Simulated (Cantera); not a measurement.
An adiabatic, constant-volume homogeneous reactor starts with C₂H₄ : O₂ : N₂ = 1 : 5.56 : 22.2 (molar parts), at 1775 K and 1.60 bar. Integrator tolerance rtol = 1e-08.

Model: GRI-Mech 3.0 (53 species, 325 reactions), integrated in Cantera. GRI-Mech 3.0 was tuned for natural gas; its chemistry of ethylene as a main component is partial and can be far from experiment.

What does this change do: initial temperature 1775 to 1300 K?


```
quantity                                                              before                                      after
---------------------------------  -----------------------------------------  -----------------------------------------
time of steepest temperature rise                                    10.3 µs                                    88.9 µs
temperature at 6.00 s                                                 2817 K                                     2605 K
equilibrium temperature                                               2817 K                                     2605 K
x(C₂H₄) at 6.00 s                      <1e-12 (gas-phase equilibrium <1e-12)      <1e-12 (gas-phase equilibrium <1e-12)
x(O₂) at 6.00 s                        0.0780 (gas-phase equilibrium 0.0780)      0.0802 (gas-phase equilibrium 0.0802)
x(H₂O₂) at 6.00 s                    3.24e-7 (gas-phase equilibrium 3.24e-7)    2.80e-7 (gas-phase equilibrium 2.80e-7)
x(HCO) at 6.00 s                     1.29e-8 (gas-phase equilibrium 1.29e-8)    2.28e-9 (gas-phase equilibrium 2.28e-9)
x(HCN) at 6.00 s                   2.35e-10 (gas-phase equilibrium 2.35e-10)  2.94e-11 (gas-phase equilibrium 2.94e-11)
x(NO) at 6.00 s                        0.0224 (gas-phase equilibrium 0.0224)      0.0167 (gas-phase equilibrium 0.0167)
```
